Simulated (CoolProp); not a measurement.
The fluid at 440.4 K and 0.214 MPa is compressed adiabatically to 0.449 MPa with isentropic efficiency 0.6. The same conditions are run with several fluids, on thermodynamics alone (safety and materials aside).

The numbers come from the reference Helmholtz-energy equation of state of each fluid (propylene: Lemmon 2013; diethyl ether: Thol 2014; R365MFC: Lemmon 2016; hydrogen chloride: Thol 2018) in CoolProp.

```tsv
fluid	work (kJ/kg)	final temperature (K)	final density (kg/m³)
propylene	?	?	?
diethyl ether	60.2	470.5	8.88
R365MFC	29.9	465.9	18.1
hydrogen chloride	138	?	3.23
```

Question: Complete the blanks.

Answer: 
- propylene, work (kJ/kg): 110
- propylene, final temperature (K): 492.5
- propylene, final density (kg/m³): 4.67
- hydrogen chloride, final temperature (K): 611.5
